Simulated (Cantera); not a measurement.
Cantera run:

```python
import numpy as np
import cantera as ct

gas_names = """
    C CF CF2 CF3 CF4 C2 C2F2 C2F4 C3 C4 C5 F F2
""".split()
cond_names = """
    C(gr)
""".split()


# ... load() reads the species with a 1 bar reference pressure and builds the phases ...
atoms = {
    'C2F6': {'C': 2, 'F': 6},
}
top_T = {'C(gr)': 4500}  # K; cautious upper limits of use, not melting points


# ... equilibrate(T, P, feed) seeds the gas with the atoms and calls Mixture.equilibrate('TP', solver="vcs", rtol=1e-11, max_steps=5000) ...
results = []
feed = {'C2F6': 1}  # mol
T = 1723.15  # K
P = 34000  # Pa
mix = equilibrate(T, P, feed)
results.append((T, P, feed, dict(zip(mix.species_names, mix.species_moles))))
print(gas.report(threshold=0.0001))
for i in range(1, mix.n_phases):
    print(f"{mix.phase(i).name:16s} {mix.phase_moles(i):12.5e} mol")
```

Result:

```
       temperature   1723.2 K
          pressure   34000 Pa
           density   0.20869 kg/m^3
  mean mol. weight   87.938 kg/kmol
   phase of matter   gas

                          1 kg             1 kmol
                     ---------------   ---------------
          enthalpy       -9.0695e+06       -7.9755e+08  J
   internal energy       -9.2324e+06       -8.1188e+08  J
           entropy            4838.7         4.255e+05  J/K
    Gibbs function       -1.7407e+07       -1.5308e+09  J
 heat capacity c_p            1189.6        1.0461e+05  J/K
 heat capacity c_v            1095.1             96297  J/K

                      mass frac. Y      mole frac. X     chem. pot. / RT
                     ---------------   ---------------   ---------------
               CF2        0.00075071         0.0013201           -54.695
               CF3        0.00033764        0.00043027           -80.814
               CF4           0.99889           0.99813           -106.93
                 F        2.5637e-05        0.00011867           -26.119
     [   +9 minor]        5.0816e-07        5.2423e-07

C(gr)             4.98891e-01 mol
```

Equilibrium computed with Cantera from the NASA thermochemical tables; the gas is ideal and each condensed phase is pure. The feed counts by its element totals alone. Gases not in the tables: C2F6 and larger saturated fluorocarbons.
